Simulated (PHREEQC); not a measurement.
PHREEQC input (Pitzer model, pitzer.dat):

```
SOLUTION 1
  temp 13
  units mol/kgw
  pH 7 charge
  Cl 0.00704
  Sr 0.0032
  Li 0.00064
END
```

Output (species under 1e-10 mol/kgw left out):

```
Initial solution 1.

-----------------------------Solution composition------------------------------

	Elements           Molality       Moles

	Cl                7.040e-03   7.040e-03
	Li                6.400e-04   6.400e-04
	Sr                3.200e-03   3.200e-03

----------------------------Description of solution----------------------------

                                       pH  =   7.206      Charge balance
                                       pe  =   4.000
    Specific Conductance (µS/cm,  13°C)  = 633
                        Density (g/cm³)  =   0.99984
                               Volume (L)  =   1.00069
                        Activity of water  =   1.000
                 Ionic strength (mol/kgw)  =   1.024e-02
                       Mass of water (kg)  =   1.000e+00
                 Total alkalinity (eq/kg)  =   8.603e-21
                       Temperature (°C)  =  13.00
                  Electrical balance (eq)  =   8.543e-15
 Percent error, 100*(Cat-|An|)/(Cat+|An|)  =   0.00
                               Iterations  =   5
                         Gamma iterations  =   2
                      Osmotic coefficient  =   0.94156
                         Density of water  =   0.99938
                                  Total H  = 1.110124e+02
                                  Total O  = 5.550622e+01

----------------------------Distribution of species----------------------------

                                                    MacInnes  MacInnes
                                MacInnes       Log       Log       Log    mole V
   Species          Molality    Activity  Molality  Activity     Gamma  cm³/mol

   OH-             6.893e-08   6.140e-08    -7.162    -7.212    -0.050     -4.70
   H+              6.893e-08   6.229e-08    -7.162    -7.206    -0.044      0.00
   H2O             5.551e+01   9.998e-01     1.744    -0.000     0.000     18.03
Cl            7.040e-03
   Cl-             7.040e-03   6.346e-03    -2.152    -2.197    -0.045     17.62
Li            6.400e-04
   Li+             6.400e-04   5.782e-04    -3.194    -3.238    -0.044     -0.98
Sr            3.200e-03
   Sr+2            3.200e-03   2.155e-03    -2.495    -2.667    -0.172    -17.32

------------------------------Saturation indices-------------------------------

  Phase               SI** log IAP   log K(286 K,   1 atm)

  H2O(g)           -1.83     -0.00    1.83  H2O

**For a gas, SI = log10(fugacity). Fugacity = pressure * phi / 1 atm.
  For ideal gases, phi = 1.
```

No solid was allowed to form. Complexes and solids missing from the database can't appear. At this temperature some constants are extrapolated from 25 °C, and those without enthalpy data are left unchanged. Rows of some solids may be left out of the saturation table. The pe isn't typed and stays at its default of 4, so the indices of metals, sulfur and redox gases mean little. Solids whose constants lack an enthalpy keep their 25 °C log K in the table.
